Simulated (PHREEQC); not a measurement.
PHREEQC input (ion-association model, wateq4f.dat):

```
SOLUTION 1
  temp 45
  units mol/kgw
  pH 7 charge
  F 0.17723
  Na 3e-05
  Si 0.0012
END
```

Output:

```
Initial solution 1.

-----------------------------Solution composition------------------------------

	Elements           Molality       Moles

	F                 1.772e-01   1.772e-01
	Na                3.000e-05   3.000e-05
	Si                1.200e-03   1.200e-03

----------------------------Description of solution----------------------------

                                       pH  =   1.982      Charge balance
                                       pe  =   4.000
                        Activity of water  =   0.997
                 Ionic strength (mol/kgw)  =   1.279e-02
                       Mass of water (kg)  =   1.000e+00
                 Total alkalinity (eq/kg)  =  -1.772e-01
                       Temperature (°C)  =  45.00
                  Electrical balance (eq)  =   2.359e-11
 Percent error, 100*(Cat-|An|)/(Cat+|An|)  =   0.00
                               Iterations  =  12
                                  Total H  = 1.111848e+02
                                  Total O  = 5.550622e+01

----------------------------Distribution of species----------------------------

                                               Log       Log       Log    mole V
   Species          Molality    Activity  Molality  Activity     Gamma  cm³/mol

   H+              1.156e-02   1.043e-02    -1.937    -1.982    -0.045      0.00
   OH-             4.244e-12   3.757e-12   -11.372   -11.425    -0.053     (0)
   H2O             5.551e+01   9.973e-01     1.744    -0.001     0.000     18.19
F             1.772e-01
   HF              1.213e-01   1.217e-01    -0.916    -0.915     0.001     (0)
   H2F2            1.820e-02   1.825e-02    -1.740    -1.739     0.001     (0)
   F-              6.044e-03   5.351e-03    -2.219    -2.272    -0.053     (0)
   HF2-            3.145e-03   2.785e-03    -2.502    -2.555    -0.053     (0)
   SiF6-2          1.200e-03   7.544e-04    -2.921    -3.122    -0.202     (0)
   NaF             8.166e-08   8.190e-08    -7.088    -7.087     0.001     (0)
H(0)          1.274e-15
   H2              6.369e-16   6.388e-16   -15.196   -15.195     0.001     (0)
Na            3.000e-05
   Na+             2.992e-05   2.660e-05    -4.524    -4.575    -0.051     (0)
   NaF             8.166e-08   8.190e-08    -7.088    -7.087     0.001     (0)
O(0)          0.000e+00
   O2              0.000e+00   0.000e+00   -55.946   -55.944     0.001     (0)
Si            1.200e-03
   SiF6-2          1.200e-03   7.544e-04    -2.921    -3.122    -0.202     (0)
   H4SiO4          9.936e-12   9.965e-12   -11.003   -11.002     0.001     (0)
   H3SiO4-         2.934e-19   2.603e-19   -18.533   -18.585    -0.052     (0)
   H2SiO4-2        8.538e-30   5.398e-30   -29.069   -29.268    -0.199     (0)

------------------------------Saturation indices-------------------------------

  Phase               SI** log IAP   log K(318 K,   1 atm)

  Chalcedony       -7.67    -11.00   -3.33  SiO2
  Cristobalite     -7.67    -11.00   -3.33  SiO2
  H2(g)           -11.96    -15.19   -3.23  H2
  H2O(g)           -1.03     -0.00    1.03  H2O
  O2(g)           -52.94    -55.94   -3.01  O2
  Quartz           -7.29    -11.00   -3.70  SiO2
  Silicagel        -8.19    -11.00   -2.81  SiO2
  SiO2(a)          -8.44    -11.00   -2.56  SiO2

**For a gas, SI = log10(fugacity). Fugacity = pressure * phi / 1 atm.
  For ideal gases, phi = 1.
```

No solid was allowed to form. Complexes and solids missing from the database can't appear. wateq4f.dat counts part of the HF as a dimer, H2F2, which phreeqc.dat doesn't know; its constant is uncertain. Away from 25 °C the constants follow the database's enthalpies or fits; those with neither stay at their 25 °C values. SiF6-2 is the database's only silicon fluoride. Rows of some solids may be left out of the saturation table. The pe isn't typed and stays at its default of 4, so the indices of metals, sulfur and redox gases mean little. Solids whose constants lack an enthalpy keep their 25 °C log K in the table.
